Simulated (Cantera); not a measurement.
Source: NASA polynomial tables (part measured, part estimated), evaluated in Cantera. Values are per mole of reaction as written; species without (g) are pure solids or liquids, kept so even where they would boil at 1 bar.

Problem. Between 300 and 798 K, where is each reaction favourable under standard conditions?
- 2 Pb + CS₂(g) ⇌ 2 PbS + C
- PbS ⇌ Pb(g) + S

Solution. 
- 2 Pb + CS₂(g) ⇌ 2 PbS + C: ΔG° is -260 kJ at 300 K and -170 kJ at 798 K; it stays negative (K > 1). ΔH° is -319 kJ and ΔS° -187 J/K at 798 K.
- PbS ⇌ Pb(g) + S: ΔG° is 259 kJ at 300 K and 198 kJ at 798 K; it stays positive (K < 1). ΔH° is 297 kJ and ΔS° 123 J/K at 798 K.
